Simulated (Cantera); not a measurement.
An isothermal, constant-pressure homogeneous reactor starts with C₂H₄ : O₂ : N₂ = 0.002 : 0.019 : 1 (molar parts), equivalence ratio 0.32, at 1425 K and 1500 Torr.

Detailed kinetics in Cantera: GRI-Mech 3.0 (53 species, 325 reactions). GRI-Mech 3.0 was tuned for natural gas; its chemistry of ethylene as a main component is partial and can be far from experiment.

Predict: x(O₂) at 2.00 s; x(N₂O) at 2.00 s; x(NO) at 2.00 s.


- x(O₂) at 2.00 s = 0.0127 (gas-phase equilibrium 0.0126)
- x(N₂O) at 2.00 s = 2.27e-8 (gas-phase equilibrium 2.26e-8)
- x(NO) at 2.00 s = 1.22e-6 (gas-phase equilibrium 0.000228)
